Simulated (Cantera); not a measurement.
Input: 1 mol C2H5OH, 0.024 mol NH3, 3.1 mol N2, at 2973.15 K and 35.0 bar.

Cantera equilibrium calculation (NASA polynomials, part measured and part estimated; ideal gas, pure solids and liquids). Candidate condensed phases: C, C6H6, C7H8, C8H18, H2O; 136 gas species. The ideal-gas law is rough above about 30 bar. The numbers say what is thermodynamically allowed, not how fast it happens.

Base state: N2 0.390, H2 0.351, CO 0.139, HCN 0.0706, C2H2 (acetylene) 0.0202, H 0.0145, HNC 0.0130, C4H2 0.000484 (mole fractions); condensed: C(graphite).

Question: What changes in the equilibrium state with this change: C2H5OH replaced by acetone?

Answer: 
```json
[
 {"species": "N2", "before": "0.390", "after": "0.390"},
 {"species": "H2", "before": "0.351", "after": "0.351"},
 {"species": "CO", "before": "0.139", "after": "0.139"},
 {"species": "HNC", "before": "0.0130", "after": "0.0130"},
 {"species": "C2N2", "before": "0.000329", "after": "0.000329"},
 {"species": "C2H3 (vinyl)", "before": "2.10e-5", "after": "2.10e-5"},
 {"species": "HCN", "before": "0.0706", "after": "0.0706"},
 {"species": "C2H2 (acetylene)", "before": "0.0202", "after": "0.0202"},
 {"species": "H", "before": "0.0145", "after": "0.0145"},
 {"species": "CH3", "before": "0.000229", "after": "0.000229"},
 {"species": "C2H4", "before": "4.42e-5", "after": "4.42e-5"},
 {"species": "C6H2", "before": "1.23e-5", "after": "1.23e-5"},
 {"species": "C(graphite), mol", "before": "0.0772", "after": "1.08"}
]
```
The feed counts by its element totals alone.
